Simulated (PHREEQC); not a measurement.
Synthetic water in mg/kgw, 17 °C, pH 1.98:

| constituent | mg/kgw |
|---|---|
| Na | 2450 |
| K | 228 |
| Ca | 82.2 |
| Mg | 189 |
| Cl | 1460 |
| S(6) as SO4 | 16400 |
| Sr | 14.4 |
| B | 13.3 |

Valence states are taken as typed.

Computed with PHREEQC (Pitzer model, pitzer.dat).

This is a speciation only: nothing precipitates in the calculation.

**Question.** What ionic strength, density does the model give?

**Answer.** ionic strength 0.404 mol/kgw; density 1.016 g/cm³.

**Question.** In which forms is S present?

**Answer.** SO4-2 83 %, HSO4- 17 % of the S.

Saturation is exceeded, for instance for Celestite; the values hold only as long as no solid forms. Species that the database lacks are ignored.
